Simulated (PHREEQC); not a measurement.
Part of a PHREEQC output (ion-association model, phreeqc.dat) (species under 1e-09 mol/kgw left out):

```
Initial solution 1.

-----------------------------Solution composition------------------------------

	Elements           Molality       Moles

	F                 5.540e-03   5.540e-03
	N(-3)             2.380e-03   2.380e-03
	Si                3.900e-04   3.900e-04

----------------------------Description of solution----------------------------

                                       pH  =   3.353      Charge balance
                                       pe  =   4.000
    Specific Conductance (µS/cm,  25°C)  = 441
                        Density (g/cm³)  =   0.99713
                               Volume (L)  =   1.00304
                        Activity of water  =   1.000
                 Ionic strength (mol/kgw)  =   3.179e-03
                       Mass of water (kg)  =   1.000e+00
                 Total alkalinity (eq/kg)  =  -3.160e-03
                       Temperature (°C)  =  25.00
                  Electrical balance (eq)  =   1.460e-16
 Percent error, 100*(Cat-|An|)/(Cat+|An|)  =   0.00
                               Iterations  =  17
                                  Total H  = 1.110240e+02
                                  Total O  = 5.550646e+01

----------------------------Distribution of species----------------------------

                                               Log       Log       Log    mole V
   Species          Molality    Activity  Molality  Activity     Gamma  cm³/mol

   H+              4.692e-04   4.433e-04    -3.329    -3.353    -0.025      0.00
   H2O             5.551e+01   9.999e-01     1.744    -0.000     0.000     18.07
F             5.540e-03
   F-              2.178e-03   2.047e-03    -2.662    -2.689    -0.027     -1.29
   HF              1.360e-03   1.361e-03    -2.866    -2.866     0.000     12.50
   SiF6-2          3.299e-04   2.589e-04    -3.482    -3.587    -0.105     42.66
   HF2-            1.137e-05   1.069e-05    -4.944    -4.971    -0.027     22.08
N(-3)         2.380e-03
   NH4+            2.380e-03   2.234e-03    -2.623    -2.651    -0.027     17.98
   NH3             2.870e-09   2.872e-09    -8.542    -8.542     0.000     24.42
Si            3.900e-04
   SiF6-2          3.299e-04   2.589e-04    -3.482    -3.587    -0.105     42.66
   H4SiO4          6.013e-05   6.018e-05    -4.221    -4.221     0.000     52.08

------------------------------Saturation indices-------------------------------

  Phase               SI** log IAP   log K(298 K,   1 atm)

  Chalcedony       -0.67     -4.22   -3.55  SiO2
  H2(g)           -14.76    -17.86   -3.10  H2
  H2O(g)           -1.50     -0.00    1.50  H2O
  NH3(g)          -10.34     -8.54    1.80  NH3
  O2(g)           -53.77    -56.67   -2.89  O2
  Quartz           -0.24     -4.22   -3.98  SiO2
  SiO2(a)          -1.51     -4.22   -2.71  SiO2

**For a gas, SI = log10(fugacity). Fugacity = pressure * phi / 1 atm.
  For ideal gases, phi = 1.
```

What share of the Si does its main species hold, and what mean charge does dissolved Si carry?

SiF6-2 holds 85 % of the Si; over all its species the charge per Si is -1.69.

This is a speciation only: nothing precipitates in the calculation. SiF6-2 is the database's only silicon fluoride. Rows of some solids may be left out of the saturation table. The pe isn't typed and stays at its default of 4, so the indices of metals, sulfur and redox gases mean little. The printed conductance leaves out ions that have no diffusion coefficient in the database.
